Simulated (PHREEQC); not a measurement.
Part of a PHREEQC output (ion-association model, phreeqc.dat) (species under 1e-09 mol/kgw left out):

```
Initial solution 1.

-----------------------------Solution composition------------------------------

	Elements           Molality       Moles

	C(4)              1.062e-05   1.062e-05  Equilibrium with CO2(g)
	Cl                3.600e-02   3.600e-02
	F                 8.529e-02   8.529e-02
	N(-3)             1.249e-02   1.249e-02
	Si                6.200e-03   6.200e-03

----------------------------Description of solution----------------------------

                                       pH  =   1.499      Charge balance
                                       pe  =   4.000
    Specific Conductance (µS/cm,  25°C)  = 14532
                        Density (g/cm³)  =   0.99868
                               Volume (L)  =   1.00470
                        Activity of water  =   0.998
                 Ionic strength (mol/kgw)  =   5.605e-02
                       Mass of water (kg)  =   1.000e+00
                 Total alkalinity (eq/kg)  =  -1.088e-01
                       Total CO2 (mol/kg)  =   1.062e-05
                       Temperature (°C)  =  25.00
                  Electrical balance (eq)  =  -2.507e-12
 Percent error, 100*(Cat-|An|)/(Cat+|An|)  =  -0.00
                               Iterations  =  19
                                  Total H  = 1.111464e+02
                                  Total O  = 5.550624e+01

----------------------------Distribution of species----------------------------

                                               Log       Log       Log    mole V
   Species          Molality    Activity  Molality  Activity     Gamma  cm³/mol

   H+              3.736e-02   3.172e-02    -1.428    -1.499    -0.071      0.00
   H2O             5.551e+01   9.976e-01     1.744    -0.001     0.000     18.07
C(4)          1.062e-05
   CO2             1.062e-05   1.076e-05    -4.974    -4.968     0.006     34.43
Cl            3.600e-02
   Cl-             3.600e-02   2.905e-02    -1.444    -1.537    -0.093     18.27
F             8.529e-02
   HF              4.642e-02   4.703e-02    -1.333    -1.328     0.006     12.50
   SiF6-2          6.200e-03   2.784e-03    -2.208    -2.555    -0.348     43.35
   F-              1.230e-03   9.885e-04    -2.910    -3.005    -0.095     -1.12
   HF2-            2.189e-04   1.783e-04    -3.660    -3.749    -0.089     22.25
N(-3)         1.249e-02
   NH4+            1.249e-02   9.896e-03    -1.903    -2.005    -0.101     18.12
Si            6.200e-03
   SiF6-2          6.200e-03   2.784e-03    -2.208    -2.555    -0.348     43.35
   H4SiO4          1.904e-09   1.929e-09    -8.720    -8.715     0.006     52.08

------------------------------Saturation indices-------------------------------

  Phase               SI** log IAP   log K(298 K,   1 atm)

  Chalcedony       -5.16     -8.71   -3.55  SiO2
  CO2(g)           -3.50     -4.97   -1.47  CO2	 Pressure   0.0 atm, phi 1.000
  H2(g)           -11.05    -14.15   -3.10  H2
  H2O(g)           -1.50     -0.00    1.50  H2O
  NH3(g)          -11.55     -9.75    1.80  NH3
  O2(g)           -61.20    -64.09   -2.89  O2
  Quartz           -4.73     -8.71   -3.98  SiO2
  SiO2(a)          -6.00     -8.71   -2.71  SiO2

**For a gas, SI = log10(fugacity). Fugacity = pressure * phi / 1 atm.
  For ideal gases, phi = 1.
```

Q: What share of the F does its main species hold, and what mean charge does dissolved F carry?

A: HF holds 54 % of the F; over all its species the charge per F is -0.16.

This is a speciation only: nothing precipitates in the calculation. SiF6-2 is the database's only silicon fluoride. Rows of some solids may be left out of the saturation table. The pe isn't typed and stays at its default of 4, so the indices of metals, sulfur and redox gases mean little. The printed conductance leaves out ions that have no diffusion coefficient in the database.
